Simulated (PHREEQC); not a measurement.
## Leach liquor (model solution)

Make-up at 34 °C: 0.0057 mol H2SO4, 0.0016 mol CuSO4 and 0.085 mol MnSO4 per kg of water. Closed to the air; pH follows from the charge balance.

All values are PHREEQC results (ion-association model, wateq4f.dat), not measurements.

Give the saturation index SI = log(IAP/K) of Chalcanthite (CuSO4:5H2O), Tenorite (CuO), before anything precipitates. Which could form?

Chalcanthite -2.83; Tenorite -5.90. All of them are undersaturated. (pH 2.48.)

A positive SI says that a solid can form, not how fast.
